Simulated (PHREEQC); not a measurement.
PHREEQC input (ion-association model, wateq4f.dat):

```
SOLUTION 1
  temp 25
  units mmol/kgw
  pH 7 charge
  C(4) 3.8
  K 7.6
  Si 0.005
END
```

Output (species under 1e-12 mol/kgw left out):

```
Initial solution 1.

-----------------------------Solution composition------------------------------

	Elements           Molality       Moles

	C(4)              3.800e-03   3.800e-03
	K                 7.600e-03   7.600e-03
	Si                5.000e-06   5.000e-06

----------------------------Description of solution----------------------------

                                       pH  =  10.816      Charge balance
                                       pe  =   4.000
                        Activity of water  =   1.000
                 Ionic strength (mol/kgw)  =   1.067e-02
                       Mass of water (kg)  =   1.000e+00
                 Total alkalinity (eq/kg)  =   7.600e-03
                       Total CO2 (mol/kg)  =   3.800e-03
                       Temperature (°C)  =  25.00
                  Electrical balance (eq)  =  -1.372e-14
 Percent error, 100*(Cat-|An|)/(Cat+|An|)  =  -0.00
                               Iterations  =   8
                                  Total H  = 1.110139e+02
                                  Total O  = 5.551837e+01

----------------------------Distribution of species----------------------------

                                               Log       Log       Log    mole V
   Species          Molality    Activity  Molality  Activity     Gamma  cm³/mol

   OH-             7.299e-04   6.549e-04    -3.137    -3.184    -0.047     (0)
   H+              1.677e-11   1.528e-11   -10.775   -10.816    -0.040      0.00
   H2O             5.551e+01   9.998e-01     1.744    -0.000     0.000     18.07
C(4)          3.800e-03
   CO3-2           3.065e-03   2.034e-03    -2.514    -2.692    -0.178     (0)
   HCO3-           7.345e-04   6.629e-04    -3.134    -3.179    -0.045     (0)
   CO2             2.273e-08   2.278e-08    -7.643    -7.642     0.001     (0)
K             7.600e-03
   K+              7.600e-03   6.822e-03    -2.119    -2.166    -0.047     (0)
Si            5.000e-06
   H3SiO4-         4.550e-06   4.089e-06    -5.342    -5.388    -0.046     (0)
   H4SiO4          4.228e-07   4.238e-07    -6.374    -6.373     0.001     (0)
   H2SiO4-2        2.743e-08   1.820e-08    -7.562    -7.740    -0.178     (0)

------------------------------Saturation indices-------------------------------

  Phase               SI** log IAP   log K(298 K,   1 atm)

  Chalcedony       -2.82     -6.37   -3.55  SiO2
  CO2(g)           -6.17     -7.64   -1.47  CO2
  Cristobalite     -2.79     -6.37   -3.59  SiO2
  H2(g)           -29.63    -32.78   -3.15  H2
  H2O(g)           -1.51     -0.00    1.51  H2O
  O2(g)           -23.92    -26.82   -2.89  O2
  Quartz           -2.39     -6.37   -3.98  SiO2
  Silicagel        -3.35     -6.37   -3.02  SiO2
  SiO2(a)          -3.66     -6.37   -2.71  SiO2

**For a gas, SI = log10(fugacity). Fugacity = pressure * phi / 1 atm.
  For ideal gases, phi = 1.
```

No solid was allowed to form. Rows of some solids may be left out of the saturation table. The pe isn't typed and stays at its default of 4, so the indices of metals, sulfur and redox gases mean little.
